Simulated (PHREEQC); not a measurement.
1.9 mol of Quartz (SiO2) reacts with 1 kg of water at 60 °C by the database's rate law, with 1.1 m² per mol, salt factor 1. Oxygen is held at 0.21 atm. CO2 is held at log p = -2.5 (atm). Precipitation was switched off in this run.

The numbers come from PHREEQC with the ion-association model, phreeqc.dat.

**Question.** Predict SI of Quartz at time (s) = 187500, 937500.

**Answer.** 
```
time (s)  SI of Quartz
--------  ------------
187500           -2.92
937500           -2.23
```

Complexes and solids missing from the database can't appear. At this temperature some constants are extrapolated from 25 °C, and those without enthalpy data are left unchanged.
